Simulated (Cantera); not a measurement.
Mixture: 4.79 % C2H4, 20.0 % O2, 75.2 % N2, equivalence ratio 0.72, at 1.00 atm, adiabatic and at constant volume. Ignition delay is the time to a rise of 400 K.

Computed with Cantera and GRI-Mech 3.0 (53 species, 325 reactions). GRI-Mech 3.0 was tuned for natural gas; its chemistry of ethylene as a main component is partial and can be far from experiment.

**Question.** Predict: delay at 1125 K; delay at 1200 K; delay at 1275 K; delay at 1350 K; delay at 1425 K; apparent activation energy between 1275 and 1425 K.

**Answer.** 
```json
{
 "delay at 1125 K": "2.63 ms",
 "delay at 1200 K": "0.362 ms",
 "delay at 1275 K": "0.131 ms",
 "delay at 1350 K": "72.9 µs",
 "delay at 1425 K": "47.4 µs",
 "apparent activation energy between 1275 and 1425 K": "100 kJ/mol"
}
```
